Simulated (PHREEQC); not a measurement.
**Spent oxide etchant: an equilibrium model**

Solution (25 °C): 0.035 mol/kgw HF, 0.0099 mol/kgw (NH4)2SiF6, 0.002 mol/kgw H3PO4 and 0.0047 mol/kgw H2SO4. It is in equilibrium with CO2 at log p = -1 (atm). Otherwise closed; pH follows from the charge balance.

Computed with PHREEQC (ion-association model, phreeqc.dat).

Task: Give the saturation index SI = log(IAP/K) of Chalcedony (SiO2), Quartz (SiO2), SiO2(a) (SiO2), before anything precipitates. Which could form?

Result: Chalcedony -4.93; Quartz -4.50; SiO2(a) -5.77. All of them are undersaturated. (pH 2.00.)

SiF6-2 is the database's only silicon fluoride.

A positive SI says that a solid can form, not how fast.
